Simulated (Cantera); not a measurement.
**Reactions in the system C-Cu-F-H**

Standard-state values (1 bar) from the NASA 1993 polynomials, evaluated with Cantera. Values are per mole of reaction as written; species without (g) are pure solids or liquids, kept so even where they would boil at 1 bar.

CuF₂(g) + CH₃F(g) + 2 CF₃(g) → Cu + 3 CHF₃(g)

```tsv
T (K)	ΔH° (kJ)	ΔS° (J/K)	ΔG° (kJ)	log10 K
2475	-586.5	-174.7	-154.2	3.25
2575	-584.4	-173.8	-136.7	2.77
2675	-582.3	-173.0	-119.4	2.33
2775	-580.2	-172.3	-102.1	1.92
2875	-578.1	-171.5	-84.9	1.54
```
